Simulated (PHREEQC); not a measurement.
Consider water at 25 °C with 0.065 mol NaOH, 0.000435 mol K2SiO3 and 0.018 mol (CH3)4NCl per kg of water. Closed to the air; pH follows from the charge balance.

Computed with PHREEQC (ion-association model, phreeqc.dat).

Task: Give the saturation index SI = log(IAP/K) of Quartz (SiO2), Halite (NaCl), Chalcedony (SiO2), Sylvite (KCl), SiO2(a) (SiO2), before anything precipitates. Which could form?

Result: Quartz -2.57; Halite -4.71; Chalcedony -3.00; Sylvite -5.92; SiO2(a) -3.84. All of them are undersaturated. (pH 12.70.)

(CH3)4N+ isn't in the database: it is added as a free cation with an ion size of 4 Å.

A positive SI says that a solid can form, not how fast.
